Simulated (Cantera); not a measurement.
A Cantera script and its output.

```python
import numpy as np
import cantera as ct

gas = ct.Solution("gri30.yaml")


def delay(T, t_max=10):
    gas.TPX = T, 2000000, {'C2H4': 1, 'O2': 4.05, 'N2': 15.2}
    reactor = ct.IdealGasConstPressureReactor(gas, clone=False)
    net = ct.ReactorNet([reactor])
    net.rtol, net.atol = 1e-8, 1e-16
    while net.time < t_max:
        t_old, T_old = net.time, reactor.T
        net.step()
        if reactor.T > T + 400:  # ignition: a rise of 400 K
            return t_old + (T + 400 - T_old) / (reactor.T - T_old) * (net.time - t_old)
    return np.nan


taus = []
for T in [1323, 1398, 1473, 1548, 1623, 1698, 1773, 1848, 1923]:
    taus.append(delay(T))
    print(f"T0 = {T:6g} K   tau = {taus[-1]:.4e} s")
```

It prints:

```
T0 =   1323 K   tau = 8.3790e-05 s
T0 =   1398 K   tau = 2.1353e-05 s
T0 =   1473 K   tau = 6.8959e-06 s
T0 =   1548 K   tau = 3.2601e-06 s
T0 =   1623 K   tau = 1.9704e-06 s
T0 =   1698 K   tau = 1.3509e-06 s
T0 =   1773 K   tau = 9.9684e-07 s
T0 =   1848 K   tau = 7.7130e-07 s
T0 =   1923 K   tau = 6.1661e-07 s
```

Detailed kinetics in Cantera: GRI-Mech 3.0 (53 species, 325 reactions). GRI-Mech 3.0 was tuned for natural gas; its chemistry of ethylene as a main component is partial and can be far from experiment. The pressure lies above the range GRI-Mech 3.0 was tuned for (to about 10 atm).
